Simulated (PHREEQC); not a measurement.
Part of a PHREEQC output (ion-association model, wateq4f.dat) (species under 1e-09 mol/kgw left out):

```
Initial solution 1.

-----------------------------Solution composition------------------------------

	Elements           Molality       Moles

	As(5)             5.800e-03   5.800e-03
	Cl                5.700e-04   5.700e-04
	Fe(3)             1.900e-04   1.900e-04
	Na                1.160e-02   1.160e-02
	S(6)              1.500e-02   1.500e-02

----------------------------Description of solution----------------------------

                                       pH  =   1.910      Charge balance
                                       pe  =   4.000
                        Activity of water  =   0.999
                 Ionic strength (mol/kgw)  =   3.420e-02
                       Mass of water (kg)  =   1.000e+00
                 Total alkalinity (eq/kg)  =  -2.458e-02
                       Temperature (°C)  =  25.00
                  Electrical balance (eq)  =   1.735e-17
 Percent error, 100*(Cat-|An|)/(Cat+|An|)  =   0.00
                               Iterations  =  13
                                  Total H  = 1.110482e+02
                                  Total O  = 5.558942e+01

----------------------------Distribution of species----------------------------

                                               Log       Log       Log    mole V
   Species          Molality    Activity  Molality  Activity     Gamma  cm³/mol

   H+              1.416e-02   1.231e-02    -1.849    -1.910    -0.061      0.00
   H2O             5.551e+01   9.992e-01     1.744    -0.000     0.000     18.07
As(5)         5.800e-03
   H3AsO4          3.900e-03   3.931e-03    -2.409    -2.405     0.003     (0)
   H2AsO4-         1.900e-03   1.601e-03    -2.721    -2.796    -0.074     (0)
   HAsO4-2         1.785e-08   8.996e-09    -7.748    -8.046    -0.297     (0)
Cl            5.700e-04
   Cl-             5.699e-04   4.770e-04    -3.244    -3.321    -0.077     (0)
   FeCl+2          7.731e-08   3.970e-08    -7.112    -7.401    -0.289     (0)
Fe(3)         1.900e-04
   FeSO4+          1.541e-04   1.305e-04    -3.812    -3.884    -0.072     (0)
   Fe(SO4)2-       1.463e-05   1.233e-05    -4.835    -4.909    -0.074     (0)
   Fe+3            9.752e-06   2.756e-06    -5.011    -5.560    -0.549     (0)
   FeHSO4+2        8.532e-06   4.301e-06    -5.069    -5.366    -0.297     (0)
   FeOH+2          2.812e-06   1.444e-06    -5.551    -5.840    -0.289     (0)
   FeCl+2          7.731e-08   3.970e-08    -7.112    -7.401    -0.289     (0)
   Fe(OH)2+        4.572e-08   3.883e-08    -7.340    -7.411    -0.071     (0)
Na            1.160e-02
   Na+             1.136e-02   9.592e-03    -1.945    -2.018    -0.073     (0)
   NaSO4-          2.445e-04   2.076e-04    -3.612    -3.683    -0.071     (0)
S(6)          1.500e-02
   SO4-2           8.435e-03   4.318e-03    -2.074    -2.365    -0.291     (0)
   HSO4-           6.129e-03   5.168e-03    -2.213    -2.287    -0.074     (0)
   NaSO4-          2.445e-04   2.076e-04    -3.612    -3.683    -0.071     (0)
   FeSO4+          1.541e-04   1.305e-04    -3.812    -3.884    -0.072     (0)
   Fe(SO4)2-       1.463e-05   1.233e-05    -4.835    -4.909    -0.074     (0)
   FeHSO4+2        8.532e-06   4.301e-06    -5.069    -5.366    -0.297     (0)

------------------------------Saturation indices-------------------------------

  Phase               SI** log IAP   log K(298 K,   1 atm)

  As2O5(cr)       -13.04     -4.81    8.23  As2O5
  Fe(OH)2.7Cl.3     1.64     -1.40   -3.04  Fe(OH)2.7Cl0.3
  Fe(OH)3(a)       -4.72      0.17    4.89  Fe(OH)3
  Goethite          1.17      0.17   -1.00  FeOOH
  H2(g)           -11.82    -14.97   -3.15  H2
  H2O(g)           -1.51     -0.00    1.51  H2O
  Halite           -6.92     -5.34    1.58  NaCl
  Hematite          4.35      0.34   -4.01  Fe2O3
  Jarosite-Na      -6.69    -11.97   -5.28  NaFe3(SO4)2(OH)6
  JarositeH        -6.47    -11.86   -5.39  (H3O)Fe3(SO4)2(OH)6
  Maghemite        -6.05      0.34    6.39  Fe2O3
  Mirabilite       -5.29     -6.40   -1.11  Na2SO4:10H2O
  O2(g)           -59.55    -62.44   -2.89  O2
  Scorodite        -3.10    -23.35  -20.25  FeAsO4:2H2O
  Thenardite       -6.22     -6.40   -0.18  Na2SO4

**For a gas, SI = log10(fugacity). Fugacity = pressure * phi / 1 atm.
  For ideal gases, phi = 1.
```

Problem. What share of the As does its main species hold, and what mean charge does dissolved As carry?

Solution. H3AsO4 holds 67 % of the As; over all its species the charge per As is -0.33.

This is a speciation only: nothing precipitates in the calculation. The solution is supersaturated, for example in Hematite (slow to form), Goethite (slow to form), so a real one may precipitate; this is no full list. The database's scorodite may be far more soluble than the real mineral, and it has no iron arsenate complexes; the constant wasn't checked at its source. Rows of some solids may be left out of the saturation table. The pe isn't typed and stays at its default of 4, so the indices of metals, sulfur and redox gases mean little.
